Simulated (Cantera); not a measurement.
A perfectly stirred reactor is fed with 11.3 % C2H4, 9.58 % O2, 79.2 % N2, at 620000 Pa; it is held at 1600 K, and followed from long to short residence time.

Detailed kinetics in Cantera: GRI-Mech 3.0 (53 species, 325 reactions). GRI-Mech 3.0 was tuned for natural gas; its chemistry of ethylene as a main component is partial and can be far from experiment. The temperature is held fixed by assumption; the heat of reaction is taken as removed at once.

One state of this run: x C2H4 = 0.00351; x O2 = 0.00141; x C2H = 3.67e-8; x CO = 0.0860; x CO2 = 0.0158; x HO2 = 5.67e-7; x NO2 = 5.54e-12. x: mole fraction; the columns are a selection and need not sum to one.

Task: Which value of τ (s) does it belong to?
A) 0.062
B) 0.25
C) 0.12
D) 0.031

Result: D, 0.031
